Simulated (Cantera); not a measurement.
Source: NASA polynomial tables (part measured, part estimated), evaluated in Cantera. Values are per mole of reaction as written; species without (g) are pure solids or liquids, kept so even where they would boil at 1 bar. The tables hold silica as quartz up to 1696 K and as liquid above; real silica melts near 1996 K as cristobalite.

3 SiO2 ⇌ 2 O3(g) + 3 Si

| T (K) | ΔH° (kJ) | ΔS° (J/K) | ΔG° (kJ) | log10 K | condensed phases |
|---|---|---|---|---|---|
| 300 | 3016.2 | 410.1 | 2893.1 | -503.73 | SiO2(α-quartz), Si(s) |
| 573 | (withheld) | (withheld) | (withheld) | (withheld) | SiO2(α-quartz), Si(s) |
| 648 | (withheld) | (withheld) | (withheld) | (withheld) | SiO2(α-quartz), Si(s) |
| 723 | (withheld) | (withheld) | (withheld) | (withheld) | SiO2(α-quartz), Si(s) |
| 798 | 3008.2 | 397.4 | 2691.1 | -176.15 | SiO2(α-quartz), Si(s) |
| 873 | 3003.7 | 392.0 | 2661.5 | -159.25 | SiO2(β-quartz), Si(s) |
| 948 | 3002.6 | 390.7 | 2632.2 | -145.03 | SiO2(β-quartz), Si(s) |
| 1023 | 3001.4 | 389.5 | 2602.9 | -132.90 | SiO2(β-quartz), Si(s) |
| 1098 | 3000.2 | 388.3 | 2573.8 | -122.44 | SiO2(β-quartz), Si(s) |
| 1173 | 2998.8 | 387.1 | 2544.7 | -113.31 | SiO2(β-quartz), Si(s) |
| 1248 | 2997.3 | 385.9 | 2515.7 | -105.29 | SiO2(β-quartz), Si(s) |
| 1323 | 2995.9 | 384.8 | 2486.8 | -98.18 | SiO2(β-quartz), Si(s) |

Question: Some entries are withheld; supply them.

Answer: 
- 573, ΔH° (kJ): 3014.0
- 573, ΔS° (J/K): 405.6
- 573, ΔG° (kJ): 2781.6
- 573, log10 K: -253.56
- 648, ΔH° (kJ): 3012.5
- 648, ΔS° (J/K): 403.2
- 648, ΔG° (kJ): 2751.2
- 648, log10 K: -221.77
- 723, ΔH° (kJ): 3010.7
- 723, ΔS° (J/K): 400.5
- 723, ΔG° (kJ): 2721.1
- 723, log10 K: -196.59
